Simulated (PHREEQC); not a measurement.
Consider water at 25 °C with 0.013 mol/kgw NH4HF2, 0.018 mol/kgw (NH4)2SiF6, 0.011 mol/kgw H3PO4, 6.2e-05 mol/kgw HCl and 0.00025 mol/kgw Na2CO3. Closed to the air; pH follows from the charge balance.

Model: ion-association model, phreeqc.dat, run in PHREEQC.

```
Item                      Result
----------------  --------------
pH                          2.65
ionic strength    0.0702 mol/kgw
density              1.000 g/cm³
total alkalinity    -95.6 meq/kg
```

```csv
species,molality,activity,log γ
NH4+,0.0490,0.0379,-0.111
HF,0.0181,0.0184,0.007
SiF6-2,0.0180,0.00756,-0.377
H2PO4-,0.00870,0.00704,-0.092
F-,0.00693,0.00546,-0.104
H+,0.00268,0.00225,-0.076
H3PO4,0.00230,0.00233,0.007
Na+,0.000499,0.000402,-0.094
HF2-,0.000481,0.000385,-0.096
CO2,0.000250,0.000254,0.007
Cl-,6.20e-5,4.91e-5,-0.101
NaF,1.24e-6,1.26e-6,0.007
HPO4-2,4.63e-7,1.95e-7,-0.377
```

Precipitation was switched off in this run. SiF6-2 is the database's only silicon fluoride.
